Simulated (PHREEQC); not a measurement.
Dissolve 0.39 mol Na2SO4 and 2.85 mol NaCl per kg of water at 25 °C. It is in equilibrium with CO2 at log p = 0 (atm). Otherwise closed; pH follows from the charge balance.

Computed with PHREEQC (Pitzer model, pitzer.dat).

Task: Give the saturation index SI = log(IAP/K) of Nahcolite (NaHCO3), Halite (NaCl), Mirabilite (Na2SO4:10H2O), Thenardite (Na2SO4), before anything precipitates. Which could form?

Result: Nahcolite -3.14; Halite -0.88; Mirabilite -0.52; Thenardite -0.92. All of them are undersaturated. (pH 3.84.)

In brines, pH and single-ion activities rest on the MacInnes convention.

A positive SI says that a solid can form, not how fast.
